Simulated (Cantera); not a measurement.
Premixed flame

A freely propagating, adiabatic, planar premixed flame of C2H6 : O2 : N2 = 1 : 4.32 : 13 (molar parts), equivalence ratio 0.81, unburnt at 525 K and 11000 Pa; mixture-averaged transport, grid criteria slope 0.08 and curve 0.16, no radiation.

Computed with Cantera and GRI-Mech 3.0 (53 species, 325 reactions). Burning velocities carry a grid error of a few per cent, more on coarse grids.

| z (mm) | T (K) | u (m/s) | x C2H6 | x O2 | x CH4 | x C2H | x CO | x C2H2 |
|---|---|---|---|---|---|---|---|---|
| -5.93 | 525 | 1.63 | 0.0545 | 0.236 | 2.26e-7 | <1e-8 | 1.63e-6 | <1e-8 |
| -3.95 | 526 | 1.63 | 0.0545 | 0.235 | 2.84e-6 | <1e-8 | 2.34e-5 | 6.87e-8 |
| -2.96 | 530 | 1.65 | 0.0543 | 0.234 | 1.62e-5 | <1e-8 | 0.000151 | 5.74e-7 |
| -1.98 | 568 | 1.78 | 0.0534 | 0.230 | 0.000124 | <1e-8 | 0.00137 | 7.30e-6 |
| -0.988 | 907 | 2.91 | 0.0412 | 0.200 | 0.00101 | <1e-8 | 0.0151 | 0.000129 |
| -0.494 | 1312 | 4.31 | 0.0194 | 0.158 | 0.00172 | 2.06e-8 | 0.0368 | 0.000394 |
| 0 | 1697 | 5.68 | 0.00195 | 0.111 | 0.00113 | 1.08e-6 | 0.0609 | 0.000646 |
| 0.494 | 1847 | 6.22 | 2.18e-5 | 0.0822 | 0.000208 | 9.97e-7 | 0.0643 | 0.000164 |
| 0.988 | 1876 | 6.31 | 6.31e-8 | 0.0697 | 1.89e-5 | 8.65e-8 | 0.0562 | 9.63e-6 |
| 1.98 | 1898 | 6.35 | <1e-8 | 0.0617 | 1.08e-7 | <1e-8 | 0.0431 | 1.40e-8 |
| 3.95 | 1922 | 6.41 | <1e-8 | 0.0578 | <1e-8 | <1e-8 | 0.0334 | <1e-8 |
| 7.90 | 1954 | 6.49 | <1e-8 | 0.0563 | <1e-8 | <1e-8 | 0.0300 | <1e-8 |
| 15.8 | 2001 | 6.62 | <1e-8 | 0.0552 | <1e-8 | <1e-8 | 0.0286 | <1e-8 |
x: mole fraction of selected species; z is measured from the peak of heat release.

```yaml
laminar_burning_velocity: 163 cm/s
thermal_thickness: 1.98 mm
peak x(CH4): 0.00175
peak x(C2H): 1.62e-6
peak x(CO): 0.0656
peak x(C2H2): 0.000661
```
